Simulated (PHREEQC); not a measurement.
PHREEQC input (ion-association model, wateq4f.dat):

```
SOLUTION 1
  temp 25
  units mmol/kgw
  pH 7 charge
  S(6) 1.8
  Na 1.844
  K 12
  Cl 0.044
END
```

Output (species under 1e-12 mol/kgw left out):

```
Initial solution 1.

-----------------------------Solution composition------------------------------

	Elements           Molality       Moles

	Cl                4.400e-05   4.400e-05
	K                 1.200e-02   1.200e-02
	Na                1.844e-03   1.844e-03
	S(6)              1.800e-03   1.800e-03

----------------------------Description of solution----------------------------

                                       pH  =  11.953      Charge balance
                                       pe  =   4.000
                        Activity of water  =   1.000
                 Ionic strength (mol/kgw)  =   1.545e-02
                       Mass of water (kg)  =   1.000e+00
                 Total alkalinity (eq/kg)  =   1.020e-02
                       Temperature (°C)  =  25.00
                  Electrical balance (eq)  =  -1.235e-11
 Percent error, 100*(Cat-|An|)/(Cat+|An|)  =  -0.00
                               Iterations  =   6
                                  Total H  = 1.110226e+02
                                  Total O  = 5.552362e+01

----------------------------Distribution of species----------------------------

                                               Log       Log       Log    mole V
   Species          Molality    Activity  Molality  Activity     Gamma  cm³/mol

   OH-             1.020e-02   8.977e-03    -1.991    -2.047    -0.055     (0)
   H+              1.240e-12   1.115e-12   -11.906   -11.953    -0.046      0.00
   H2O             5.551e+01   9.996e-01     1.744    -0.000     0.000     18.07
Cl            4.400e-05
   Cl-             4.400e-05   3.874e-05    -4.357    -4.412    -0.055     (0)
K             1.200e-02
   K+              1.191e-02   1.049e-02    -1.924    -1.979    -0.055     (0)
   KSO4-           8.701e-05   7.720e-05    -4.060    -4.112    -0.052     (0)
Na            1.844e-03
   Na+             1.834e-03   1.622e-03    -2.737    -2.790    -0.053     (0)
   NaSO4-          9.599e-06   8.517e-06    -5.018    -5.070    -0.052     (0)
S(6)          1.800e-03
   SO4-2           1.703e-03   1.047e-03    -2.769    -2.980    -0.211     (0)
   KSO4-           8.701e-05   7.720e-05    -4.060    -4.112    -0.052     (0)
   NaSO4-          9.599e-06   8.517e-06    -5.018    -5.070    -0.052     (0)

------------------------------Saturation indices-------------------------------

  Phase               SI** log IAP   log K(298 K,   1 atm)

  H2(g)           -31.91    -35.06   -3.15  H2
  H2O(g)           -1.51     -0.00    1.51  H2O
  Halite           -8.78     -7.20    1.58  NaCl
  Mirabilite       -7.45     -8.56   -1.11  Na2SO4:10H2O
  O2(g)           -19.38    -22.27   -2.89  O2
  Thenardite       -8.38     -8.56   -0.18  Na2SO4

**For a gas, SI = log10(fugacity). Fugacity = pressure * phi / 1 atm.
  For ideal gases, phi = 1.
```

This is a speciation only: nothing precipitates in the calculation. Rows of some solids may be left out of the saturation table. The pe isn't typed and stays at its default of 4, so the indices of metals, sulfur and redox gases mean little.
